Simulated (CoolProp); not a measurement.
Vapour pressure (bar) of CF3OCH3 (HFE-143m): the reference equation beside estimates from Tc = 104.8 °C, pc = 36.45 bar, ω = 0.289.

Values from CoolProp's reference Helmholtz-energy equation of state, Akasaka 2012.

```
T (°C)   reference  Lee-Kesler  Redlich-Kwong
------  ----------  ----------  -------------
9.45    (withheld)       3.572          5.434
12.75        3.947       3.978          5.940
15.95        4.368       4.404          6.463
19.25        4.837       4.878          7.034
22.55   (withheld)       5.389          7.639
25.85        5.887       5.938          8.280
29.15        6.473       6.528     (withheld)
32.45        7.101       7.160          9.671
35.65        7.752       7.815          10.40
38.95        8.470  (withheld)     (withheld)
42.25        9.236       9.305     (withheld)
45.55        10.05       10.12          12.89
```

Question: What belongs in the gaps?

Answer: 
- 9.45, reference: 3.545
- 22.55, reference: 5.342
- 29.15, Redlich-Kwong: 8.957
- 38.95, Lee-Kesler: 8.536
- 38.95, Redlich-Kwong: 11.19
- 42.25, Redlich-Kwong: 12.02

Absolute difference from the reference over all 12 rows, mean and median: Lee-Kesler 0.8 and 0.8 %, Redlich-Kwong 40.0 and 39.5 %.
